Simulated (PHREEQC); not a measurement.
Dissolve 0.3 mol K2CO3 and 0.00018 mol NaCl per kg of water at 20 °C. Closed to the air; pH follows from the charge balance.

Model: ion-association model, wateq4f.dat, run in PHREEQC.

Each row changes one thing in this solution. This is a speciation only: nothing precipitates in the calculation.

| case | pH | ionic strength (mol/kgw) | Na+ (mol/kgw) |
|---|---|---|---|
| as made | 11.63 | 0.895 | 9.56e-5 |
| NaCl from 0.00018 to 9e-05 mol/kgw | 11.63 | 0.895 | (withheld) |
| K2CO3 left out | 7.08 | 0.000180 | 0.000180 |
| 0.046 mol/kgw (CH3)4NF added | 11.62 | 0.941 | 9.56e-5 |
| K2CO3 from 0.3 to 0.03 mol/kgw | 11.29 | 0.0884 | 0.000155 |
| NaCl replaced by NaAsO2 at the same molality | 11.63 | 0.895 | 9.56e-5 |
| K2CO3 replaced by KHF2 at the same molality | 3.19 | (withheld) | 0.000171 |
| NaCl from 0.00018 to 3.6e-05 mol/kgw | 11.63 | 0.895 | 1.91e-5 |
| 0.008 mol/kgw HCl added | 11.29 | 0.890 | 9.63e-5 |

Question: Some entries are withheld; supply them.

Answer: 
- NaCl from 0.00018 to 9e-05 mol/kgw, Na+ (mol/kgw): 4.78e-5
- K2CO3 replaced by KHF2 at the same molality, ionic strength (mol/kgw): 0.301

The ionic strength passes 0.7 mol/kgw, the rough limit of the ion-association models, in as made; NaCl from 0.00018 to 9e-05 mol/kgw; 0.046 mol/kgw (CH3)4NF added; NaCl replaced by NaAsO2 at the same molality; NaCl from 0.00018 to 3.6e-05 mol/kgw; 0.008 mol/kgw HCl added. Species that the database lacks are ignored. (CH3)4N+ isn't in the database: it is added as a free cation with an ion size of 4 Å.
